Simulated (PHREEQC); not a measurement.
PHREEQC input (ion-association model, wateq4f.dat):

```
SOLUTION 1
  temp 25
  units mol/kgw
  pH 7 charge
  K 0.064
  Si 4.6e-05
  F 0.000276
  As(5) 0.00037
  Na 0.00074
END
```

Output (species under 1e-08 mol/kgw left out):

```
Initial solution 1.

-----------------------------Solution composition------------------------------

	Elements           Molality       Moles

	As(5)             3.700e-04   3.700e-04
	F                 2.760e-04   2.760e-04
	K                 6.400e-02   6.400e-02
	Na                7.400e-04   7.400e-04
	Si                4.600e-05   4.600e-05

----------------------------Description of solution----------------------------

                                       pH  =  12.701      Charge balance
                                       pe  =   4.000
                        Activity of water  =   0.998
                 Ionic strength (mol/kgw)  =   6.585e-02
                       Mass of water (kg)  =   1.000e+00
                 Total alkalinity (eq/kg)  =   6.409e-02
                       Temperature (°C)  =  25.00
                  Electrical balance (eq)  =   8.327e-17
 Percent error, 100*(Cat-|An|)/(Cat+|An|)  =   0.00
                               Iterations  =  11
                                  Total H  = 1.110759e+02
                                  Total O  = 5.557118e+01

----------------------------Distribution of species----------------------------

                                               Log       Log       Log    mole V
   Species          Molality    Activity  Molality  Activity     Gamma  cm³/mol

   OH-             6.330e-02   5.016e-02    -1.199    -1.300    -0.101     (0)
   H2O             5.551e+01   9.978e-01     1.744    -0.001     0.000     18.07
As(5)         3.700e-04
   AsO4-3          3.592e-04   5.113e-05    -3.445    -4.291    -0.847     (0)
   HAsO4-2         1.082e-05   4.548e-06    -4.966    -5.342    -0.376     (0)
F             2.760e-04
   F-              2.759e-04   2.186e-04    -3.559    -3.660    -0.101     (0)
   NaF             7.403e-08   7.516e-08    -7.131    -7.124     0.007     (0)
K             6.400e-02
   K+              6.400e-02   5.083e-02    -1.194    -1.294    -0.100     (0)
Na            7.400e-04
   Na+             7.399e-04   5.974e-04    -3.131    -3.224    -0.093     (0)
   NaF             7.403e-08   7.516e-08    -7.131    -7.124     0.007     (0)
Si            4.600e-05
   H3SiO4-         2.830e-05   2.259e-05    -4.548    -4.646    -0.098     (0)
   H2SiO4-2        1.767e-05   7.717e-06    -4.753    -5.113    -0.360     (0)
   H4SiO4          3.005e-08   3.051e-08    -7.522    -7.516     0.007     (0)

------------------------------Saturation indices-------------------------------

  Phase               SI** log IAP   log K(298 K,   1 atm)

  As2O5(cr)       -50.79    -42.56    8.23  As2O5
  Chalcedony       -3.96     -7.51   -3.55  SiO2
  Cristobalite     -3.93     -7.51   -3.59  SiO2
  H2(g)           -33.40    -36.55   -3.15  H2
  H2O(g)           -1.51     -0.00    1.51  H2O
  O2(g)           -16.39    -19.28   -2.89  O2
  Quartz           -3.53     -7.51   -3.98  SiO2
  Silicagel        -4.50     -7.51   -3.02  SiO2
  SiO2(a)          -4.80     -7.51   -2.71  SiO2

**For a gas, SI = log10(fugacity). Fugacity = pressure * phi / 1 atm.
  For ideal gases, phi = 1.
```

Precipitation was switched off in this run. SiF6-2 is the database's only silicon fluoride. Rows of some solids may be left out of the saturation table. The pe isn't typed and stays at its default of 4, so the indices of metals, sulfur and redox gases mean little.
